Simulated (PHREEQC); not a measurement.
0.22 g of hydrous ferric oxide (600 m²/g; 0.2 weak and 0.005 strong sites per Fe, Dzombak-Morel constants, diffuse double layer) in 1 kg of water with 0.01 mol/kgw of an inert sodium salt and 0.34 mmol/kgw MgCl2, at 25 °C; the pH is set by adding NaOH or the inert anion's acid. Oxygen is held at 0.21 atm. No CO2 enters from the air. No solid was allowed to form.

Equilibrium calculation in PHREEQC: ion-association model, wateq4f.dat.

| pH | Mg sorbed (%) | surface charge σ (C/m²) | surface potential ψ (mV) |
|---|---|---|---|
| 3 | 0.0 | 0.328 | 201 |
| 3.67 | 0.0 | 0.260 | 191 |
| 4.33 | 0.0 | 0.183 | 174 |
| 5 | 0.0 | 0.117 | 151 |
| 5.67 | 0.0 | 0.069 | ? |
| 6.33 | 0.0 | 0.038 | 94 |
| 7 | 0.6 | 0.018 | 61 |
| 7.67 | 8.0 | 0.008 | 30 |
| 8.33 | 33.0 | ? | 16 |
| 9 | ? | 0.002 | 9 |
| 9.67 | 69.4 | 0.001 | 4 |
| 10.33 | 73.3 | 0.000 | ? |
| 11 | 74.1 | 0.000 | -1 |

### Question
What belongs in the gaps?

### Answer

- 5.67, surface potential ψ (mV): 124
- 8.33, surface charge σ (C/m²): 0.004
- 9, Mg sorbed (%): 57.2
- 10.33, surface potential ψ (mV): 2

Along this series the solution becomes supersaturated in solids that the run did not let form, among them Brucite. The oxide is taken as insoluble; below pH 4 it would dissolve.
